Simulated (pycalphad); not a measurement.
CALPHAD calculation (pycalphad, COST 507 light-alloy database (1999)), 1 atm. These are 1990s assessments: newer ones move some temperatures and phases.

Task: Which phases does Al-95 at.% Zn hold at 607 K, with what compositions and amounts?

Result: fcc with 64.6 at.% Zn and hcp (Zn) with 97.6 at.% Zn. The lever rule gives (95 − 64.6)/(97.6 − 64.6) = 0.92 of hcp (Zn) and 0.08 of fcc.

Task: Which phases does Al-65 at.% Zn hold at 552 K, with what compositions and amounts?

Result: fcc with 59.2 at.% Zn and hcp (Zn) with 98.4 at.% Zn. The lever rule gives (65 − 59.2)/(98.4 − 59.2) = 0.15 of hcp (Zn) and 0.85 of fcc.

Task: Which phases does Al-66 at.% Zn hold at 588 K, with what compositions and amounts?

Result: fcc with 63.2 at.% Zn and hcp (Zn) with 97.9 at.% Zn. The lever rule gives (66 − 63.2)/(97.9 − 63.2) = 0.08 of hcp (Zn) and 0.92 of fcc.

Task: Which phases does Al-69 at.% Zn hold at 625 K, with what compositions and amounts?

Result: fcc with 65.8 at.% Zn and hcp (Zn) with 97.4 at.% Zn. The lever rule gives (69 − 65.8)/(97.4 − 65.8) = 0.10 of hcp (Zn) and 0.90 of fcc.
